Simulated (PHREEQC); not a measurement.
PHREEQC input (ion-association model, phreeqc.dat):

```
SOLUTION 1
  temp 25
  units mol/kgw
  pH 7 charge
  F 0.001174
  N(-3) 3.7e-05
  Cl 0.12
END
```

Output (species under 1e-10 mol/kgw left out):

```
Initial solution 1.

-----------------------------Solution composition------------------------------

	Elements           Molality       Moles

	Cl                1.200e-01   1.200e-01
	F                 1.174e-03   1.174e-03
	N(-3)             3.700e-05   3.700e-05

----------------------------Description of solution----------------------------

                                       pH  =   1.008      Charge balance
                                       pe  =   4.000
    Specific Conductance (µS/cm,  25°C)  = 42035
                        Density (g/cm³)  =   0.99922
                               Volume (L)  =   1.00518
                        Activity of water  =   0.996
                 Ionic strength (mol/kgw)  =   1.200e-01
                       Mass of water (kg)  =   1.000e+00
                 Total alkalinity (eq/kg)  =  -1.211e-01
                       Temperature (°C)  =  25.00
                  Electrical balance (eq)  =   2.708e-17
 Percent error, 100*(Cat-|An|)/(Cat+|An|)  =   0.00
                               Iterations  =  10
                                  Total H  = 1.111337e+02
                                  Total O  = 5.550622e+01

----------------------------Distribution of species----------------------------

                                               Log       Log       Log    mole V
   Species          Molality    Activity  Molality  Activity     Gamma  cm³/mol

   H+              1.200e-01   9.813e-02    -0.921    -1.008    -0.087      0.00
   H2O             5.551e+01   9.959e-01     1.744    -0.002     0.000     18.07
Cl            1.200e-01
   Cl-             1.200e-01   9.040e-02    -0.921    -1.044    -0.123     18.37
F             1.174e-03
   HF              1.163e-03   1.196e-03    -2.934    -2.922     0.012     12.50
   F-              1.087e-05   8.124e-06    -4.964    -5.090    -0.126     -1.02
   HF2-            4.833e-08   3.727e-08    -7.316    -7.429    -0.113     22.36
N(-3)         3.700e-05
   NH4+            3.700e-05   2.696e-05    -4.432    -4.569    -0.138     18.19

------------------------------Saturation indices-------------------------------

  Phase               SI** log IAP   log K(298 K,   1 atm)

  H2(g)           -10.07    -13.17   -3.10  H2
  H2O(g)           -1.50     -0.00    1.50  H2O
  NH3(g)          -14.60    -12.81    1.80  NH3
  O2(g)           -63.16    -66.05   -2.89  O2

**For a gas, SI = log10(fugacity). Fugacity = pressure * phi / 1 atm.
  For ideal gases, phi = 1.
```

No solid was allowed to form. Rows of some solids may be left out of the saturation table. The pe isn't typed and stays at its default of 4, so the indices of metals, sulfur and redox gases mean little.
